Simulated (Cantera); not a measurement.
Dilute partial oxidation

An isothermal, constant-pressure homogeneous reactor starts with CH2O : O2 : N2 : H2 = 0.0021 : 0.0043 : 1 : 0.096 (molar parts), at 925 K and 1.68 atm.

Model: GRI-Mech 3.0 (53 species, 325 reactions), integrated in Cantera. Below about 1000 K GRI-Mech 3.0 lacks low-temperature oxidation paths. Below about 950 K walls govern HO2 and H2O2 in real vessels.

```
t (s)       x CH2O      x O2  x C2H6    x NO       x O    x H2
--------  --------  --------  ------  ------  --------  ------
2.00e-5    0.00190   0.00390  <1e-12  <1e-12    <1e-12  0.0871
5.34e-5    0.00190   0.00390  <1e-12  <1e-12    <1e-12  0.0871
0.000143   0.00190   0.00390  <1e-12  <1e-12    <1e-12  0.0871
0.000381   0.00190   0.00390  <1e-12  <1e-12    <1e-12  0.0871
0.00102    0.00190   0.00390  <1e-12  <1e-12    <1e-12  0.0871
0.00271    0.00190   0.00390  <1e-12  <1e-12    <1e-12  0.0871
0.00724    0.00190   0.00390  <1e-12  <1e-12    <1e-12  0.0871
0.0193     0.00190   0.00390  <1e-12  <1e-12  3.69e-12  0.0871
0.0516     0.00183   0.00385  <1e-12  <1e-12  7.83e-11  0.0871
0.138     0.000475   0.00319  <1e-12  <1e-12   2.13e-9  0.0872
0.368      1.83e-8   0.00240  <1e-12  <1e-12   1.63e-9  0.0860
0.982     1.53e-10   0.00159  <1e-12  <1e-12   1.04e-9  0.0845
2.62      1.50e-10  0.000561  <1e-12  <1e-12  3.42e-10  0.0825
7.00      1.49e-10   4.03e-5  <1e-12  <1e-12  2.32e-11  0.0816
```
x: mole fraction; the columns are a selection and need not sum to one.

Equilibrium at this temperature and pressure: CH2O 1.22e-10, O2 <1e-12, C2H6 1.10e-11, NO <1e-12, O <1e-12, H2 0.0813 (gas phase only).
